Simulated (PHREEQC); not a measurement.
Part of a PHREEQC output (ion-association model, wateq4f.dat) (species under 1e-09 mol/kgw left out):

```
Initial solution 1.

-----------------------------Solution composition------------------------------

	Elements           Molality       Moles

	B                 5.500e-02   5.500e-02
	Cl                2.900e-04   2.900e-04
	Cu(2)             4.400e-03   4.400e-03
	F                 2.200e-01   2.200e-01
	K                 2.900e-04   2.900e-04
	N(5)              8.800e-03   8.800e-03

----------------------------Description of solution----------------------------

                                       pH  =   1.383      Charge balance
                                       pe  =   4.000
                        Activity of water  =   0.998
                 Ionic strength (mol/kgw)  =   6.319e-02
                       Mass of water (kg)  =   1.000e+00
                 Total alkalinity (eq/kg)  =  -2.200e-01
                       Temperature (°C)  =  70.00
                  Electrical balance (eq)  =  -2.601e-11
 Percent error, 100*(Cat-|An|)/(Cat+|An|)  =  -0.00
                               Iterations  =  10
                                  Total H  = 1.111060e+02
                                  Total O  = 5.555192e+01

----------------------------Distribution of species----------------------------

                                               Log       Log       Log    mole V
   Species          Molality    Activity  Molality  Activity     Gamma  cm³/mol

   H+              4.974e-02   4.140e-02    -1.303    -1.383    -0.080      0.00
   H2O             5.551e+01   9.976e-01     1.744    -0.001     0.000     18.43
B             5.500e-02
   BF4-            4.720e-02   3.615e-02    -1.326    -1.442    -0.116     (0)
   H3BO3           5.507e-03   5.587e-03    -2.259    -2.253     0.006     (0)
   BF3OH-          1.797e-03   1.377e-03    -2.745    -2.861    -0.116     (0)
   BF2(OH)2-       4.940e-04   3.783e-04    -3.306    -3.422    -0.116     (0)
   BF(OH)3-        7.152e-07   5.478e-07    -6.146    -6.261    -0.116     (0)
Cl            2.900e-04
   Cl-             2.805e-04   2.191e-04    -3.552    -3.659    -0.107     (0)
   CuCl+           9.466e-06   7.436e-06    -5.024    -5.129    -0.105     (0)
   CuCl2           1.316e-09   1.335e-09    -8.881    -8.874     0.006     (0)
Cu(2)         4.400e-03
   Cu+2            4.381e-03   1.859e-03    -2.358    -2.731    -0.372     (0)
   CuF+            1.000e-05   7.916e-06    -5.000    -5.102    -0.102     (0)
   CuCl+           9.466e-06   7.436e-06    -5.024    -5.129    -0.105     (0)
   CuCl2           1.316e-09   1.335e-09    -8.881    -8.874     0.006     (0)
F             2.200e-01
   BF4-            4.720e-02   3.615e-02    -1.326    -1.442    -0.116     (0)
   HF              2.402e-02   2.437e-02    -1.619    -1.613     0.006     (0)
   BF3OH-          1.797e-03   1.377e-03    -2.745    -2.861    -0.116     (0)
   BF2(OH)2-       4.940e-04   3.783e-04    -3.306    -3.422    -0.116     (0)
   H2F2            2.647e-04   2.686e-04    -3.577    -3.571     0.006     (0)
   F-              2.098e-04   1.635e-04    -3.678    -3.786    -0.108     (0)
   HF2-            2.237e-05   1.744e-05    -4.650    -4.759    -0.108     (0)
   CuF+            1.000e-05   7.916e-06    -5.000    -5.102    -0.102     (0)
   BF(OH)3-        7.152e-07   5.478e-07    -6.146    -6.261    -0.116     (0)
K             2.900e-04
   K+              2.900e-04   2.265e-04    -3.538    -3.645    -0.107     (0)
N(5)          8.800e-03
   NO3-            8.800e-03   6.801e-03    -2.056    -2.167    -0.112     (0)

------------------------------Saturation indices-------------------------------

  Phase               SI** log IAP   log K(343 K,   1 atm)

  Atacamite       -10.52     -4.98    5.54  Cu2(OH)3Cl
  Cu(OH)2          -7.14      0.03    7.17  Cu(OH)2
  Cu2(OH)3NO3     -11.06     -3.48    7.57  Cu2(OH)3NO3
  CuF2             -8.40    -10.30   -1.90  CuF2
  CuF2:2H2O        -5.40    -10.31   -4.90  CuF2:2H2O
  H2(g)           -10.77    -14.09   -3.32  H2
  H2O(g)           -0.50     -0.00    0.50  H2O
  Melanothallite  -12.60    -10.05    2.55  CuCl2
  O2(g)           -48.50    -51.59   -3.09  O2
  Tenorite         -6.12      0.03    6.16  CuO

**For a gas, SI = log10(fugacity). Fugacity = pressure * phi / 1 atm.
  For ideal gases, phi = 1.
```

**Question.** What share of the F does its main species hold, and what mean charge does dissolved F carry?

**Answer.** BF4- holds 86 % of the F; over all its species the charge per F is -0.23.

This is a speciation only: nothing precipitates in the calculation. Constants without temperature data keep their 25 °C values here. Real BF4- forms and hydrolyses slowly; the run takes it at equilibrium. Rows of some solids may be left out of the saturation table. The pe isn't typed and stays at its default of 4, so the indices of metals, sulfur and redox gases mean little. Solids whose constants lack an enthalpy keep their 25 °C log K in the table.
